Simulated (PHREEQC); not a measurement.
PHREEQC input (ion-association model, wateq4f.dat):

```
SOLUTION 1
  temp 90
  units mol/kgw
  pH 7 charge
  K 0.069
  N(5) 0.045
  Al 0.015
  C(4) 0.0029
END
```

Output (species under 1e-12 mol/kgw left out):

```
Initial solution 1.

-----------------------------Solution composition------------------------------

	Elements           Molality       Moles

	Al                1.500e-02   1.500e-02
	C(4)              2.900e-03   2.900e-03
	K                 6.900e-02   6.900e-02
	N(5)              4.500e-02   4.500e-02

----------------------------Description of solution----------------------------

                                       pH  =   9.959      Charge balance
                                       pe  =   4.000
                        Activity of water  =   0.998
                 Ionic strength (mol/kgw)  =   7.068e-02
                       Mass of water (kg)  =   1.000e+00
                 Total alkalinity (eq/kg)  =   6.900e-02
                       Total CO2 (mol/kg)  =   2.900e-03
                       Temperature (°C)  =  90.00
                  Electrical balance (eq)  =  -2.665e-15
 Percent error, 100*(Cat-|An|)/(Cat+|An|)  =  -0.00
                               Iterations  =   9
                                  Total H  = 1.110781e+02
                                  Total O  = 5.571434e+01

----------------------------Distribution of species----------------------------

                                               Log       Log       Log    mole V
   Species          Molality    Activity  Molality  Activity     Gamma  cm³/mol

   OH-             4.423e-03   3.369e-03    -2.354    -2.472    -0.118     (0)
   H+              1.339e-10   1.099e-10    -9.873    -9.959    -0.086      0.00
   H2O             5.551e+01   9.977e-01     1.744    -0.001     0.000     18.66
Al            1.500e-02
   Al(OH)4-        1.500e-02   1.163e-02    -1.824    -1.934    -0.111     (0)
   Al(OH)3         1.108e-07   1.126e-07    -6.955    -6.948     0.007     (0)
   Al(OH)2+        4.942e-12   3.885e-12   -11.306   -11.411    -0.105     (0)
C(4)          2.900e-03
   CO3-2           1.677e-03   6.406e-04    -2.775    -3.193    -0.418     (0)
   HCO3-           1.222e-03   9.609e-04    -2.913    -3.017    -0.105     (0)
   CO2             2.487e-07   2.528e-07    -6.604    -6.597     0.007     (0)
K             6.900e-02
   K+              6.900e-02   5.269e-02    -1.161    -1.278    -0.117     (0)
N(5)          4.500e-02
   NO3-            4.500e-02   3.395e-02    -1.347    -1.469    -0.122     (0)

------------------------------Saturation indices-------------------------------

  Phase               SI** log IAP   log K(363 K,   1 atm)

  Al(OH)3(a)       -1.98      5.34    7.32  Al(OH)3
  Boehmite          0.46      5.34    4.89  AlOOH
  CO2(g)           -4.65     -6.60   -1.94  CO2
  Diaspore          1.70      5.34    3.64  AlOOH
  Gibbsite          0.22      5.34    5.12  Al(OH)3
  H2(g)           -27.92    -31.30   -3.38  H2
  H2O(g)           -0.13     -0.00    0.13  H2O
  O2(g)            -9.45    -12.56   -3.11  O2

**For a gas, SI = log10(fugacity). Fugacity = pressure * phi / 1 atm.
  For ideal gases, phi = 1.
```

Precipitation was switched off in this run. Examples of supersaturated solids here: Boehmite (slow to form), Gibbsite (slow to form). Others may be too. Complexes and solids missing from the database can't appear. At this temperature some constants are extrapolated from 25 °C, and those without enthalpy data are left unchanged. Rows of some solids may be left out of the saturation table. The pe isn't typed and stays at its default of 4, so the indices of metals, sulfur and redox gases mean little. Solids whose constants lack an enthalpy keep their 25 °C log K in the table.
